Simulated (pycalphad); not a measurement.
Source of the numbers: pycalphad with the COST 507 light-alloy database (1999); pressure 1 atm. The data set is of 1999 and partly superseded. Phase fractions are per mole of atoms.

### Question
Give the equilibrium state of Si-61.64Zr (wt.%) at 900 K.

### Answer
```
T = 900.00 K, P = 101325 Pa, N = 1 mol of atoms
G = -87128 J/mol, H = -41589 J/mol, S = 50.60 J/(mol K)  (SER reference)
chemical potentials (J/mol): Si -25785, Zr -211111
phase             fraction      x(Si)      x(Zr)
SI2ZR               0.9930     0.6667     0.3333
DIAMOND_A4          0.0070     1.0000       none
```

### Question
Give the equilibrium state of Si-61.64Zr (wt.%) at 2300 K.

### Answer
LIQUID, fraction 0.920, with 60.0 Zr wt.%; SIZR, fraction 0.080, with 76.5 Zr wt.%.

Database names, with the compositions (at.%) that they take in these runs: SIZR: Si 50 Zr 50; SI2ZR: Si 67 Zr 33. DIAMOND_A4 is diamond (Si). An entry "none" or "no" means that the model of the phase leaves that element out.
